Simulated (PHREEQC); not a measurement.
**Brine: speciation**

Dissolve 1.4 mol/kgw MgCl2, 4e-05 mol/kgw H4SiO4 and 0.018 mol/kgw Na2CO3 at 60 °C. Closed to the air; pH follows from the charge balance.

Equilibrium calculation in PHREEQC: Pitzer model, pitzer.dat.

**Question.** Give the saturation index SI = log(IAP/K) of Magnesite (MgCO3), Bischofite (MgCl2:6H2O), Halite (NaCl), SiO2(a) (SiO2), before anything precipitates. Which could form?

**Answer.** Magnesite +2.66; Bischofite -4.07; Halite -2.79; SiO2(a) -1.87. Supersaturated: Magnesite. (pH 8.08.)

In brines, pH and single-ion activities rest on the MacInnes convention. Away from 25 °C the constants follow the database's enthalpies or fits; those with neither stay at their 25 °C values.
